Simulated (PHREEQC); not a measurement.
Dissolve 0.0019 mol/kgw KH2PO4, 0.019 mol/kgw Na2CO3 and 0.0012 mol/kgw NaCl at 25 °C and 50 atm. Closed to the air; pH follows from the charge balance.

Model: ion-association model, phreeqc.dat, run in PHREEQC.

Problem. The ionic strength comes out as 0.0518 mol/kgw. What activity coefficients do PO4-3, HPO4-2, K+, KHPO4-, CO3-2 get?

Solution. PO4-3 0.16, HPO4-2 0.46, K+ 0.81, KHPO4- 0.83, CO3-2 0.47.

No solid was allowed to form. Under pressure, the constants of complexes without a molar volume in the database are unreliable.
